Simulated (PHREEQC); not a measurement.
Predominance of Mn at 25 °C: total Mn 2e-07 mol/kgw, C(4) 0.0006, in an inert sodium salt; pH is set by adding NaOH or an inert acid, and the ionic strength runs from 0.012 to 0.15 mol/kgw over the map. No CO2 enters from the air. The second axis is pe, inside the stability field of water, with full redox equilibrium; C(-4) is shut off. The run lets Rhodochrosite, Pyrochroite, Pyrolusite, Manganite, Hausmannite, Bixbyite precipitate or redissolve, and no other solid.  Each point names the form that holds most of the Mn.

All values are PHREEQC results (ion-association model, wateq4f.dat), not measurements.

Problem. At pe = 5, how does the predominant form change with pH (grid from 1 to 13, step 1)?

Solution. Mn+2 at pH 1 to 8; MnCO3 (aq) at pH 9; Bixbyite (solid) at pH 10 to 11; Pyrolusite (solid) at pH 12 to 13.

Problem. At pe = 6.5, how does the predominant form change with pH (grid from 1 to 13, step 1)?

Solution. Mn+2 at pH 1 to 8; Bixbyite (solid) at pH 9; Pyrolusite (solid) at pH 10 to 13.

Phases and species missing from the database can't appear, and slow reactions may keep a real system off this map.
